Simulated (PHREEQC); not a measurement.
Part of a PHREEQC output (ion-association model, wateq4f.dat) (species under 1e-09 mol/kgw left out):

```
Initial solution 1.

-----------------------------Solution composition------------------------------

	Elements           Molality       Moles

	As(5)             3.200e-05   3.200e-05
	F                 9.236e-03   9.236e-03
	N(-3)             1.120e-04   1.120e-04
	S(6)              4.600e-02   4.600e-02
	Si                5.600e-05   5.600e-05

----------------------------Description of solution----------------------------

                                       pH  =   1.304      Charge balance
                                       pe  =   4.000
                        Activity of water  =   0.998
                 Ionic strength (mol/kgw)  =   7.257e-02
                       Mass of water (kg)  =   1.000e+00
                 Total alkalinity (eq/kg)  =  -1.012e-01
                       Temperature (°C)  =  25.00
                  Electrical balance (eq)  =  -2.059e-13
 Percent error, 100*(Cat-|An|)/(Cat+|An|)  =  -0.00
                               Iterations  =  14
                                  Total H  = 1.111139e+02
                                  Total O  = 5.569035e+01

----------------------------Distribution of species----------------------------

                                               Log       Log       Log    mole V
   Species          Molality    Activity  Molality  Activity     Gamma  cm³/mol

   H+              5.929e-02   4.971e-02    -1.227    -1.304    -0.076      0.00
   H2O             5.551e+01   9.981e-01     1.744    -0.001     0.000     18.07
As(5)         3.200e-05
   H3AsO4          2.836e-05   2.884e-05    -4.547    -4.540     0.007     (0)
   H2AsO4-         3.637e-06   2.908e-06    -5.439    -5.536    -0.097     (0)
F             9.236e-03
   HF              8.379e-03   8.521e-03    -2.077    -2.070     0.007     (0)
   H2F2            1.861e-04   1.892e-04    -3.730    -3.723     0.007     (0)
   F-              1.455e-04   1.143e-04    -3.837    -3.942    -0.105     (0)
   SiF6-2          5.492e-05   2.284e-05    -4.260    -4.641    -0.381     (0)
   HF2-            4.757e-06   3.736e-06    -5.323    -5.428    -0.105     (0)
N(-3)         1.120e-04
   NH4+            1.047e-04   8.373e-05    -3.980    -4.077    -0.097     (0)
   NH4SO4-         7.284e-06   5.850e-06    -5.138    -5.233    -0.095     (0)
S(6)          4.600e-02
   HSO4-           3.287e-02   2.621e-02    -1.483    -1.582    -0.098     (0)
   SO4-2           1.313e-02   5.423e-03    -1.882    -2.266    -0.384     (0)
   NH4SO4-         7.284e-06   5.850e-06    -5.138    -5.233    -0.095     (0)
Si            5.600e-05
   SiF6-2          5.492e-05   2.284e-05    -4.260    -4.641    -0.381     (0)
   H4SiO4          1.082e-06   1.100e-06    -5.966    -5.958     0.007     (0)

------------------------------Saturation indices-------------------------------

  Phase               SI** log IAP   log K(298 K,   1 atm)

  As2O5(cr)       -17.31     -9.08    8.23  As2O5
  Chalcedony       -2.41     -5.96   -3.55  SiO2
  Cristobalite     -2.37     -5.96   -3.59  SiO2
  H2(g)           -10.61    -13.76   -3.15  H2
  H2O(g)           -1.51     -0.00    1.51  H2O
  NH3(g)          -13.79    -12.02    1.77  NH3
  O2(g)           -61.98    -64.87   -2.89  O2
  Quartz           -1.98     -5.96   -3.98  SiO2
  Silicagel        -2.94     -5.96   -3.02  SiO2
  SiO2(a)          -3.24     -5.96   -2.71  SiO2

**For a gas, SI = log10(fugacity). Fugacity = pressure * phi / 1 atm.
  For ideal gases, phi = 1.
```

Q: What share of the F does its main species hold, and what mean charge does dissolved F carry?

A: HF holds 91 % of the F; over all its species the charge per F is -0.03.

This is a speciation only: nothing precipitates in the calculation. SiF6-2 is the database's only silicon fluoride. Rows of some solids may be left out of the saturation table. The pe isn't typed and stays at its default of 4, so the indices of metals, sulfur and redox gases mean little.
